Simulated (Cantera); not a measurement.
## Reactions in the system H-N-O-Ti

Source: NASA polynomial tables (part measured, part estimated), evaluated in Cantera. Values are per mole of reaction as written; species without (g) are pure solids or liquids, kept so even where they would boil at 1 bar. TiO: taken at fixed stoichiometry.

5 TiO → 2 Ti + Ti₃O₅

```tsv
T (K)	ΔH° (kJ)	ΔS° (J/K)	ΔG° (kJ)	log10 K	condensed phases
898	264.1	43.7	224.9	-13.08	TiO(s), Ti(α), Ti₃O₅(s)
998	262.1	41.6	220.6	-11.55	TiO(s), Ti(α), Ti₃O₅(s)
1098	260.3	39.9	216.6	-10.30	TiO(s), Ti(α), Ti₃O₅(s)
1198	265.9	44.7	212.4	-9.26	TiO(s), Ti(β), Ti₃O₅(s)
1298	241.1	25.1	208.6	-8.39	TiO(s), Ti(β), Ti₃O₅(s)
1398	237.2	22.1	206.2	-7.70	TiO(s), Ti(β), Ti₃O₅(s)
1498	233.1	19.3	204.1	-7.12	TiO(s), Ti(β), Ti₃O₅(s)
1598	228.9	16.6	202.3	-6.61	TiO(s), Ti(β), Ti₃O₅(s)
1698	224.7	14.1	200.8	-6.18	TiO(s), Ti(β), Ti₃O₅(s)
1798	220.5	11.6	199.5	-5.80	TiO(s), Ti(β), Ti₃O₅(s)
```

NH₃(g) + 8 TiO₂ → 3 OH(g) + 4 Ti₂O₃ + NO(g)

```
T (K)  ΔH° (kJ)  ΔS° (J/K)  ΔG° (kJ)  log10 K
-----  --------  ---------  --------  -------
898      1768.6      546.3    1278.0   -74.34
998      1774.2      552.3    1223.1   -64.01
1098     1779.8      557.6    1167.6   -55.54
1198     1785.3      562.4    1111.6   -48.46
1298     1790.7      566.7    1055.1   -42.46
1398     1796.1      570.7     998.2   -37.30
1498     1801.5      574.4     941.0   -32.81
1598     1806.8      577.9     883.3   -28.87
1698     1812.0      581.1     825.4   -25.39
1798     1817.2      584.0     767.1   -22.29
```
